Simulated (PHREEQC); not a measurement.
Part of a PHREEQC output (ion-association model, wateq4f.dat) (species under 1e-09 mol/kgw left out):

```
Initial solution 1.

-----------------------------Solution composition------------------------------

	Elements           Molality       Moles

	As(5)             2.800e-03   2.800e-03
	F                 4.634e-02   4.634e-02
	Si                8.900e-04   8.900e-04

----------------------------Description of solution----------------------------

                                       pH  =   2.252      Charge balance
                                       pe  =   4.000
                        Activity of water  =   0.999
                 Ionic strength (mol/kgw)  =   6.969e-03
                       Mass of water (kg)  =   1.000e+00
                 Total alkalinity (eq/kg)  =  -4.914e-02
                       Temperature (°C)  =  54.00
                  Electrical balance (eq)  =  -5.334e-17
 Percent error, 100*(Cat-|An|)/(Cat+|An|)  =  -0.00
                               Iterations  =  19
                                  Total H  = 1.110636e+02
                                  Total O  = 5.551742e+01

----------------------------Distribution of species----------------------------

                                               Log       Log       Log    mole V
   Species          Molality    Activity  Molality  Activity     Gamma  cm³/mol

   H+              6.079e-03   5.596e-03    -2.216    -2.252    -0.036      0.00
   H2O             5.551e+01   9.992e-01     1.744    -0.000     0.000     18.27
As(5)         2.800e-03
   H3AsO4          1.587e-03   1.589e-03    -2.800    -2.799     0.001     (0)
   H2AsO4-         1.213e-03   1.106e-03    -2.916    -2.956    -0.040     (0)
   HAsO4-2         2.225e-08   1.534e-08    -7.653    -7.814    -0.162     (0)
F             4.634e-02
   HF              3.533e-02   3.539e-02    -1.452    -1.451     0.001     (0)
   F-              2.672e-03   2.432e-03    -2.573    -2.614    -0.041     (0)
   H2F2            1.083e-03   1.085e-03    -2.965    -2.965     0.001     (0)
   SiF6-2          8.900e-04   6.186e-04    -3.051    -3.209    -0.158     (0)
   HF2-            4.133e-04   3.761e-04    -3.384    -3.425    -0.041     (0)
Si            8.900e-04
   SiF6-2          8.900e-04   6.186e-04    -3.051    -3.209    -0.158     (0)
   H4SiO4          2.286e-08   2.289e-08    -7.641    -7.640     0.001     (0)

------------------------------Saturation indices-------------------------------

  Phase               SI** log IAP   log K(327 K,   1 atm)

  As2O5(cr)       -13.33     -5.60    7.74  As2O5
  Chalcedony       -4.40     -7.64   -3.24  SiO2
  Cristobalite     -4.41     -7.64   -3.23  SiO2
  H2(g)           -12.50    -15.77   -3.26  H2
  H2O(g)           -0.83     -0.00    0.83  H2O
  O2(g)           -49.27    -52.31   -3.05  O2
  Quartz           -4.05     -7.64   -3.59  SiO2
  Silicagel        -4.91     -7.64   -2.73  SiO2
  SiO2(a)          -5.15     -7.64   -2.49  SiO2

**For a gas, SI = log10(fugacity). Fugacity = pressure * phi / 1 atm.
  For ideal gases, phi = 1.
```

What share of the As does its main species hold, and what mean charge does dissolved As carry?

H3AsO4 holds 57 % of the As; over all its species the charge per As is -0.43.

Precipitation was switched off in this run. Complexes and solids missing from the database can't appear. At this temperature some constants are extrapolated from 25 °C, and those without enthalpy data are left unchanged. SiF6-2 is the database's only silicon fluoride. Rows of some solids may be left out of the saturation table. The pe isn't typed and stays at its default of 4, so the indices of metals, sulfur and redox gases mean little. Solids whose constants lack an enthalpy keep their 25 °C log K in the table.
